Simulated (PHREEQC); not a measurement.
PHREEQC input (ion-association model, wateq4f.dat):

```
SOLUTION_SPECIES
  PO4-3 + 3H+ = H3PO4  # constants of phreeqc.dat
    -log_k 21.721
    -delta_h -10.1 kJ
SOLUTION 1
  temp 20
  units mol/kgw
  pH 7 charge
  P 0.0019
  Na 0.018977
  Cl 7.7e-05
END
```

Output:

```
Initial solution 1.

-----------------------------Solution composition------------------------------

	Elements           Molality       Moles

	Cl                7.700e-05   7.700e-05
	Na                1.898e-02   1.898e-02
	P                 1.900e-03   1.900e-03

----------------------------Description of solution----------------------------

                                       pH  =  12.249      Charge balance
                                       pe  =   4.000
                        Activity of water  =   0.999
                 Ionic strength (mol/kgw)  =   2.308e-02
                       Mass of water (kg)  =   1.000e+00
                 Total alkalinity (eq/kg)  =   1.700e-02
                       Temperature (°C)  =  20.00
                  Electrical balance (eq)  =   2.086e-15
 Percent error, 100*(Cat-|An|)/(Cat+|An|)  =   0.00
                               Iterations  =  10
                                  Total H  = 1.110272e+02
                                  Total O  = 5.552780e+01

----------------------------Distribution of species----------------------------

                                               Log       Log       Log    mole V
   Species          Molality    Activity  Molality  Activity     Gamma  cm³/mol

   OH-             1.398e-02   1.202e-02    -1.854    -1.920    -0.065     (0)
   H+              6.376e-13   5.643e-13   -12.195   -12.249    -0.053      0.00
   H2O             5.551e+01   9.994e-01     1.744    -0.000     0.000     18.05
Cl            7.700e-05
   Cl-             7.700e-05   6.628e-05    -4.114    -4.179    -0.065     (0)
H(0)          4.717e-36
   H2              2.359e-36   2.371e-36   -35.627   -35.625     0.002     (0)
Na            1.898e-02
   Na+             1.896e-02   1.643e-02    -1.722    -1.784    -0.062     (0)
   NaHPO4-         1.596e-05   1.389e-05    -4.797    -4.857    -0.061     (0)
O(0)          3.366e-23
   O2              1.683e-23   1.692e-23   -22.774   -22.772     0.002     (0)
P             1.900e-03
   PO4-3           1.120e-03   3.129e-04    -2.951    -3.505    -0.554     (0)
   HPO4-2          7.641e-04   4.336e-04    -3.117    -3.363    -0.246     (0)
   NaHPO4-         1.596e-05   1.389e-05    -4.797    -4.857    -0.061     (0)
   H2PO4-          4.661e-09   4.054e-09    -8.332    -8.392    -0.061     (0)
   H3PO4           3.153e-19   3.170e-19   -18.501   -18.499     0.002     (0)

------------------------------Saturation indices-------------------------------

  Phase               SI** log IAP   log K(293 K,   1 atm)

  H2(g)           -32.50    -35.63   -3.13  H2
  H2O(g)           -1.64     -0.00    1.64  H2O
  Halite           -7.53     -5.96    1.57  NaCl
  O2(g)           -19.92    -22.77   -2.85  O2

**For a gas, SI = log10(fugacity). Fugacity = pressure * phi / 1 atm.
  For ideal gases, phi = 1.
```

This is a speciation only: nothing precipitates in the calculation. H3PO4, which wateq4f.dat lacks, is added to it with the constant of phreeqc.dat. Rows of some solids may be left out of the saturation table. The pe isn't typed and stays at its default of 4, so the indices of metals, sulfur and redox gases mean little.
